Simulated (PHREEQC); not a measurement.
0.19 mol of Quartz (SiO2) reacts with 1 kg of water at 25 °C by the database's rate law, with 6.9 m² per mol, salt factor 1. Oxygen is held at 0.21 atm. CO2 from the air is kept out. Precipitation was switched off in this run.

Equilibrium calculation in PHREEQC: ion-association model, phreeqc.dat.

| time (s) | pH | dissolved Si (mol/kgw) | SI of Quartz |
|---|---|---|---|
| 100000 | 7.00 | 2.66e-9 | -4.59 |
| 158000 | 7.00 | 4.21e-9 | -4.40 |
| 251000 | 7.00 | 6.69e-9 | -4.20 |
| 398000 | 7.00 | 1.06e-8 | -3.99 |
| 631000 | 7.00 | 1.68e-8 | -3.79 |
| 1000000 | 7.00 | 2.66e-8 | -3.59 |
| 1580000 | 7.00 | 4.21e-8 | -3.40 |
| 2510000 | 7.00 | 6.68e-8 | -3.20 |
| 3980000 | 7.00 | 1.06e-7 | -3.00 |
| 6310000 | 7.00 | 1.68e-7 | -2.80 |
| 1.00e7 | 7.00 | 2.66e-7 | -2.60 |
| 1.58e7 | 7.00 | 4.20e-7 | -2.40 |
| 2.51e7 | 7.00 | 6.66e-7 | -2.20 |
| 3.98e7 | 6.99 | 1.05e-6 | -2.00 |
| 6.31e7 | 6.99 | 1.67e-6 | -1.80 |
| 1.00e8 | 6.99 | 2.63e-6 | -1.60 |
